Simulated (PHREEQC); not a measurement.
HF is added in steps, without added water, to 1 kg of water holding 21 mmol/kgw NaOH and 0.00045 mmol/kgw H4SiO4, at 31 °C. Oxygen is held at 0.21 atm. No CO2 enters from the air. Solids allowed: SiO2(a). Others were left out.

Base run: PHREEQC, ion-association model, wateq4f.dat. Each further column changes one thing. The table gives pH.

```json
[
 {"HF added (mol)": "0", "base": "12.07", "temperature from 31 to 85 °C": "10.77", "NaOH from 0.021 to 0.0105 mol/kgw": "11.78", "H4SiO4 replaced by K2SiO3 at the same molality": "12.07", "no solid may form": "12.07"},
 {"HF added (mol)": "0.0063", "base": "11.91", "temperature from 31 to 85 °C": "10.62", "NaOH from 0.021 to 0.0105 mol/kgw": "11.38", "H4SiO4 replaced by K2SiO3 at the same molality": "11.91", "no solid may form": "11.91"},
 {"HF added (mol)": "0.0126", "base": "11.67", "temperature from 31 to 85 °C": "10.37", "NaOH from 0.021 to 0.0105 mol/kgw": "3.92", "H4SiO4 replaced by K2SiO3 at the same molality": "11.67", "no solid may form": "11.67"},
 {"HF added (mol)": "0.02205", "base": "4.51", "temperature from 31 to 85 °C": "4.96", "NaOH from 0.021 to 0.0105 mol/kgw": "3.20", "H4SiO4 replaced by K2SiO3 at the same molality": "4.51", "no solid may form": "4.51"},
 {"HF added (mol)": "0.02835", "base": "3.66", "temperature from 31 to 85 °C": "4.10", "NaOH from 0.021 to 0.0105 mol/kgw": "3.03", "H4SiO4 replaced by K2SiO3 at the same molality": "3.66", "no solid may form": "3.66"},
 {"HF added (mol)": "0.03465", "base": "3.40", "temperature from 31 to 85 °C": "3.83", "NaOH from 0.021 to 0.0105 mol/kgw": "2.91", "H4SiO4 replaced by K2SiO3 at the same molality": "3.40", "no solid may form": "3.40"},
 {"HF added (mol)": "0.04095", "base": "3.24", "temperature from 31 to 85 °C": "3.66", "NaOH from 0.021 to 0.0105 mol/kgw": "2.82", "H4SiO4 replaced by K2SiO3 at the same molality": "3.24", "no solid may form": "3.24"},
 {"HF added (mol)": "0.0504", "base": "3.07", "temperature from 31 to 85 °C": "3.48", "NaOH from 0.021 to 0.0105 mol/kgw": "2.71", "H4SiO4 replaced by K2SiO3 at the same molality": "3.07", "no solid may form": "3.07"},
 {"HF added (mol)": "0.0567", "base": "2.99", "temperature from 31 to 85 °C": "3.39", "NaOH from 0.021 to 0.0105 mol/kgw": "2.66", "H4SiO4 replaced by K2SiO3 at the same molality": "2.99", "no solid may form": "2.99"},
 {"HF added (mol)": "0.063", "base": "2.92", "temperature from 31 to 85 °C": "3.31", "NaOH from 0.021 to 0.0105 mol/kgw": "2.61", "H4SiO4 replaced by K2SiO3 at the same molality": "2.92", "no solid may form": "2.92"}
]
```

wateq4f.dat counts part of the HF as a dimer, H2F2, which phreeqc.dat doesn't know; its constant is uncertain. SiF6-2 is the database's only silicon fluoride. At this temperature some constants are extrapolated from 25 °C, and those without enthalpy data are left unchanged.
